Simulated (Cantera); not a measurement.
Gas-phase reforming

A perfectly stirred reactor is fed with CH₄ : CO₂ : H₂ = 1 : 2.5 : 0.052 (molar parts), at 9.00 bar; it is held at 1300 K, and followed from long to short residence time.

Computed with Cantera and GRI-Mech 3.0 (53 species, 325 reactions).

| τ (s) | x CH₄ | x CO₂ | x H₂ | x CH₂CO | x CH₂O | x C₂H₆ | x H₂O₂ |
|---|---|---|---|---|---|---|---|
| 8.6 | 0.214 | 0.611 | 0.0251 | 2.72e-6 | 3.50e-7 | 0.000282 | <1e-12 |
| 1.3 | 0.269 | 0.690 | 0.0197 | 1.26e-7 | 1.45e-7 | 0.000266 | <1e-12 |
| 0.20 | 0.280 | 0.702 | 0.0154 | 7.18e-9 | 1.21e-7 | 0.000229 | <1e-12 |
| 0.030 | 0.281 | 0.704 | 0.0147 | 2.80e-10 | 6.76e-8 | 9.46e-5 | <1e-12 |
| 0.0045 | 0.281 | 0.704 | 0.0146 | 6.24e-12 | 1.58e-8 | 1.71e-5 | <1e-12 |
| 0.00069 | 0.282 | 0.704 | 0.0146 | <1e-12 | 1.86e-9 | 1.89e-6 | <1e-12 |
| 0.00010 | 0.282 | 0.704 | 0.0146 | <1e-12 | 3.97e-11 | 3.98e-8 | <1e-12 |
x: mole fraction; the columns are a selection and need not sum to one.
